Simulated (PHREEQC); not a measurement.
PHREEQC input (ion-association model, wateq4f.dat):

```
SOLUTION 1
  temp 25
  units mol/kgw
  pH 7 charge
  S(6) 0.05
  Zn 0.028
  Cl 1.176
  Ca 0.038
  Na 0.044
END
```

Output (species under 1e-08 mol/kgw left out):

```
Initial solution 1.

-----------------------------Solution composition------------------------------

	Elements           Molality       Moles

	Ca                3.800e-02   3.800e-02
	Cl                1.176e+00   1.176e+00
	Na                4.400e-02   4.400e-02
	S(6)              5.000e-02   5.000e-02
	Zn                2.800e-02   2.800e-02

----------------------------Description of solution----------------------------

                                       pH  =   0.110      Charge balance
                                       pe  =   4.000
                        Activity of water  =   0.960
                 Ionic strength (mol/kgw)  =   1.250e+00
                       Mass of water (kg)  =   1.000e+00
                 Total alkalinity (eq/kg)  =  -1.100e+00
                       Temperature (°C)  =  25.00
                  Electrical balance (eq)  =   2.947e-12
 Percent error, 100*(Cat-|An|)/(Cat+|An|)  =   0.00
                               Iterations  =  11
                                  Total H  = 1.121124e+02
                                  Total O  = 5.570622e+01

----------------------------Distribution of species----------------------------

                                               Log       Log       Log    mole V
   Species          Molality    Activity  Molality  Activity     Gamma  cm³/mol

   H+              1.053e+00   7.763e-01     0.023    -0.110    -0.132      0.00
   H2O             5.551e+01   9.601e-01     1.744    -0.018     0.000     18.07
Ca            3.800e-02
   Ca+2            3.425e-02   8.644e-03    -1.465    -2.063    -0.598     (0)
   CaHSO4+         3.298e-03   2.756e-03    -2.482    -2.560    -0.078     (0)
   CaSO4           4.544e-04   6.061e-04    -3.343    -3.217     0.125     (0)
Cl            1.176e+00
   Cl-             1.137e+00   6.684e-01     0.056    -0.175    -0.231     (0)
   ZnCl+           6.675e-03   3.922e-03    -2.176    -2.406    -0.231     (0)
   ZnCl4-2         4.394e-03   6.896e-04    -2.357    -3.161    -0.804     (0)
   ZnCl3-          3.504e-03   2.059e-03    -2.455    -2.686    -0.231     (0)
   ZnCl2           2.058e-03   2.745e-03    -2.686    -2.561     0.125     (0)
Na            4.400e-02
   Na+             4.391e-02   3.202e-02    -1.357    -1.495    -0.137     (0)
   NaSO4-          8.757e-05   5.639e-05    -4.058    -4.249    -0.191     (0)
S(6)          5.000e-02
   HSO4-           4.351e-02   2.652e-02    -1.361    -1.576    -0.215     (0)
   CaHSO4+         3.298e-03   2.756e-03    -2.482    -2.560    -0.078     (0)
   SO4-2           2.512e-03   3.514e-04    -2.600    -3.454    -0.854     (0)
   CaSO4           4.544e-04   6.061e-04    -3.343    -3.217     0.125     (0)
   ZnSO4           1.347e-04   1.796e-04    -3.871    -3.746     0.125     (0)
   NaSO4-          8.757e-05   5.639e-05    -4.058    -4.249    -0.191     (0)
   Zn(SO4)2-2      1.051e-06   5.129e-07    -5.978    -6.290    -0.312     (0)
Zn            2.800e-02
   Zn+2            1.123e-02   2.180e-03    -1.950    -2.662    -0.712     (0)
   ZnCl+           6.675e-03   3.922e-03    -2.176    -2.406    -0.231     (0)
   ZnCl4-2         4.394e-03   6.896e-04    -2.357    -3.161    -0.804     (0)
   ZnCl3-          3.504e-03   2.059e-03    -2.455    -2.686    -0.231     (0)
   ZnCl2           2.058e-03   2.745e-03    -2.686    -2.561     0.125     (0)
   ZnSO4           1.347e-04   1.796e-04    -3.871    -3.746     0.125     (0)
   Zn(SO4)2-2      1.051e-06   5.129e-07    -5.978    -6.290    -0.312     (0)

------------------------------Saturation indices-------------------------------

  Phase               SI** log IAP   log K(298 K,   1 atm)

  Bianchite        -4.46     -6.22   -1.76  ZnSO4:6H2O
  Goslarite        -4.28     -6.24   -1.96  ZnSO4:7H2O
  Gypsum           -0.97     -5.55   -4.58  CaSO4:2H2O
  H2(g)            -8.22    -11.37   -3.15  H2
  H2O(g)           -1.53     -0.02    1.51  H2O
  Halite           -3.25     -1.67    1.58  NaCl
  Mirabilite       -5.51     -6.62   -1.11  Na2SO4:10H2O
  O2(g)           -66.78    -69.68   -2.89  O2
  Portlandite     -24.68     -1.88   22.80  Ca(OH)2
  Thenardite       -6.26     -6.44   -0.18  Na2SO4
  Zincite(c)      -13.60     -2.46   11.14  ZnO
  Zincosite        -9.13     -6.12    3.01  ZnSO4
  Zn(OH)2-a       -14.93     -2.48   12.45  Zn(OH)2
  Zn(OH)2-b       -14.23     -2.48   11.75  Zn(OH)2
  Zn(OH)2-c       -14.68     -2.48   12.20  Zn(OH)2
  Zn(OH)2-e       -13.98     -2.48   11.50  Zn(OH)2
  Zn(OH)2-g       -14.19     -2.48   11.71  Zn(OH)2
  Zn2(OH)2SO4     -16.09     -8.59    7.50  Zn2(OH)2SO4
  Zn2(OH)3Cl      -20.42     -5.22   15.20  Zn2(OH)3Cl
  Zn3O(SO4)2      -33.71    -14.69   19.02  ZnO:2ZnSO4
  Zn4(OH)6SO4     -41.95    -13.55   28.40  Zn4(OH)6SO4
  Zn5(OH)8Cl2     -51.42    -12.92   38.50  Zn5(OH)8Cl2
  ZnCl2           -10.04     -3.01    7.03  ZnCl2
  ZnMetal         -36.42    -10.66   25.76  Zn
  ZnO(a)          -13.77     -2.46   11.31  ZnO
  ZnSO4:H2O        -5.56     -6.13   -0.57  ZnSO4:H2O

**For a gas, SI = log10(fugacity). Fugacity = pressure * phi / 1 atm.
  For ideal gases, phi = 1.
```

Precipitation was switched off in this run. Caution: at this ionic strength the ion-association model is outside its range; a Pitzer model would be the better tool where its parameters exist. Complexes and solids missing from the database can't appear. Rows of some solids may be left out of the saturation table. The pe isn't typed and stays at its default of 4, so the indices of metals, sulfur and redox gases mean little.
